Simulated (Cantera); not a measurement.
Dilute partial oxidation

An isothermal, constant-pressure homogeneous reactor starts with C2H4 : O2 : N2 : CH4 = 0.014 : 0.0029 : 1 : 0.0013 (molar parts), at 900 K and 10.0 bar.

Model: GRI-Mech 3.0 (53 species, 325 reactions), integrated in Cantera. GRI-Mech 3.0 was tuned for natural gas; its chemistry of ethylene as a main component is partial and can be far from experiment. GRI-Mech 3.0 stops at C3 and has no aromatics, soot or wall deposition, so with more carbon than oxygen in the feed, carbon stays in small species such as C2H2 where larger ones or solid carbon would form. Below about 1000 K GRI-Mech 3.0 lacks low-temperature oxidation paths.

| t (s) | x C2H4 | x O2 | x H2O2 | x CH2O | x HCO | x NO |
|---|---|---|---|---|---|---|
| 6.00e-6 | 0.0137 | 0.00285 | <1e-12 | <1e-12 | <1e-12 | <1e-12 |
| 1.59e-5 | 0.0137 | 0.00285 | <1e-12 | <1e-12 | <1e-12 | <1e-12 |
| 4.21e-5 | 0.0137 | 0.00285 | <1e-12 | <1e-12 | <1e-12 | <1e-12 |
| 0.000111 | 0.0137 | 0.00285 | <1e-12 | <1e-12 | <1e-12 | <1e-12 |
| 0.000295 | 0.0137 | 0.00285 | <1e-12 | <1e-12 | <1e-12 | <1e-12 |
| 0.000781 | 0.0137 | 0.00285 | <1e-12 | <1e-12 | <1e-12 | <1e-12 |
| 0.00207 | 0.0137 | 0.00285 | <1e-12 | 1.13e-12 | <1e-12 | <1e-12 |
| 0.00548 | 0.0137 | 0.00285 | <1e-12 | 4.18e-12 | <1e-12 | <1e-12 |
| 0.0145 | 0.0137 | 0.00285 | <1e-12 | 1.33e-11 | <1e-12 | <1e-12 |
| 0.0384 | 0.0137 | 0.00285 | 3.41e-12 | 4.62e-11 | <1e-12 | <1e-12 |
| 0.102 | 0.0137 | 0.00285 | 2.24e-11 | 2.58e-10 | <1e-12 | <1e-12 |
| 0.269 | 0.0137 | 0.00285 | 8.78e-10 | 7.18e-9 | <1e-12 | <1e-12 |
| 0.713 | 0.0113 | 2.80e-9 | 6.42e-10 | 0.000247 | 5.87e-12 | <1e-12 |
| 1.89 | 0.0113 | 1.54e-9 | 2.04e-12 | 0.000242 | 1.38e-12 | <1e-12 |
| 5.00 | 0.0113 | 4.54e-10 | <1e-12 | 0.000234 | 1.32e-12 | <1e-12 |
x: mole fraction; the columns are a selection and need not sum to one.

Equilibrium at this temperature and pressure: C2H4 0.00354, O2 <1e-12, H2O2 <1e-12, CH2O 3.33e-12, HCO <1e-12, NO <1e-12 (gas phase only).
